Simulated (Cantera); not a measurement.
A perfectly stirred reactor is fed with C₂H₆ : O₂ : N₂ = 1 : 3.89 : 14.6 (molar parts), equivalence ratio 0.90, at 5.00 bar; it is adiabatic with a 425 K inlet, and is followed from long to short residence time, starting on the burning branch (τ in s: 0.11, 0.047, 0.019, 0.008, 0.0033, 0.0014, 0.00056, 0.00023, 9.5e-05, 3.9e-05, 1.6e-05).

Cantera simulation using GRI-Mech 3.0 (53 species, 325 reactions); the numbers are that mechanism's predictions, not measurements.

What does this change do: pressure from 5.00 bar to 1.60 bar?


| quantity | before | after |
|---|---|---|
| blow-out, bracketed by the residence times tried | burning at 39.0 µs, out at 16.0 µs | burning at 95.0 µs, out at 39.0 µs |
| x(C₂H₆) at τ = 0.110 s | 5.89e-8 | 1.32e-7 |
| x(O₂) at τ = 0.110 s | 0.0193 | 0.0206 |
| x(H) at τ = 0.110 s | 0.000115 | 0.000261 |
| x(O) at τ = 0.110 s | 0.000270 | 0.000484 |
| x(H₂O) at τ = 0.110 s | 0.147 | 0.146 |
| x(C₂H₆) at τ = 1.40 ms | 3.77e-6 | 7.48e-6 |
| x(O₂) at τ = 1.40 ms | 0.0232 | 0.0277 |
| x(H) at τ = 1.40 ms | 0.000508 | 0.00216 |
| x(O) at τ = 1.40 ms | 0.000750 | 0.00220 |
| x(H₂O) at τ = 1.40 ms | 0.144 | 0.138 |

What does this change do: pressure from 5.00 bar to 1.00 bar?


```tsv
quantity	before	after
blow-out, bracketed by the residence times tried	burning at 39.0 µs, out at 16.0 µs	burning at 95.0 µs, out at 39.0 µs
x(C₂H₆) at τ = 0.110 s	5.89e-8	1.87e-7
x(O₂) at τ = 0.110 s	0.0193	0.0213
x(H) at τ = 0.110 s	0.000115	0.000383
x(O) at τ = 0.110 s	0.000270	0.000636
x(H₂O) at τ = 0.110 s	0.147	0.145
x(C₂H₆) at τ = 1.40 ms	3.77e-6	1.01e-5
x(O₂) at τ = 1.40 ms	0.0232	0.0300
x(H) at τ = 1.40 ms	0.000508	0.00362
x(O) at τ = 1.40 ms	0.000750	0.00321
x(H₂O) at τ = 1.40 ms	0.144	0.134
```
